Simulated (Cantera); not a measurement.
Source: NASA polynomial tables (part measured, part estimated), evaluated in Cantera. Values are per mole of reaction as written; species without (g) are pure solids or liquids, kept so even where they would boil at 1 bar.

6 NO(g) + 3 F₂(g) + 6 BN → 2 B₃O₃F₃(g) + 6 N₂(g)

```json
[
 {"T (K)": "2573", "ΔH° (kJ)": "[?]", "ΔS° (J/K)": "[?]", "ΔG° (kJ)": "[?]", "log10 K": "[?]"},
 {"T (K)": "2648", "ΔH° (kJ)": "-3790.8", "ΔS° (J/K)": "-133.5", "ΔG° (kJ)": "-3437.4", "log10 K": "67.80"},
 {"T (K)": "2723", "ΔH° (kJ)": "[?]", "ΔS° (J/K)": "[?]", "ΔG° (kJ)": "[?]", "log10 K": "[?]"},
 {"T (K)": "2798", "ΔH° (kJ)": "[?]", "ΔS° (J/K)": "[?]", "ΔG° (kJ)": "[?]", "log10 K": "[?]"},
 {"T (K)": "2873", "ΔH° (kJ)": "-3791.5", "ΔS° (J/K)": "-133.7", "ΔG° (kJ)": "-3407.3", "log10 K": "61.95"},
 {"T (K)": "2948", "ΔH° (kJ)": "-3791.6", "ΔS° (J/K)": "-133.8", "ΔG° (kJ)": "-3397.3", "log10 K": "60.19"}
]
```

Q: Fill in the missing entries.

A: 
- 2573, ΔH° (kJ): -3790.3
- 2573, ΔS° (J/K): -133.3
- 2573, ΔG° (kJ): -3447.4
- 2573, log10 K: 69.98
- 2723, ΔH° (kJ): -3791.1
- 2723, ΔS° (J/K): -133.6
- 2723, ΔG° (kJ): -3427.3
- 2723, log10 K: 65.74
- 2798, ΔH° (kJ): -3791.4
- 2798, ΔS° (J/K): -133.7
- 2798, ΔG° (kJ): -3417.3
- 2798, log10 K: 63.80
